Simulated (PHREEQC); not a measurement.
Solution (25 °C): 0.0114 mol/kgw H2SO4, 9.8e-06 mol/kgw Fe(NO3)3 and 0.0068 mol/kgw H3BO3. It is in equilibrium with CO2 at log p = -3.4 (atm). Otherwise closed; pH follows from the charge balance.

All values are PHREEQC results (ion-association model, phreeqc.dat), not measurements.

Task: Give the saturation index SI = log(IAP/K) of Goethite (FeOOH), Hematite (Fe2O3), before anything precipitates. Which could form?

Result: Goethite -0.26; Hematite +1.49. Supersaturated: Hematite. (pH 1.82.)
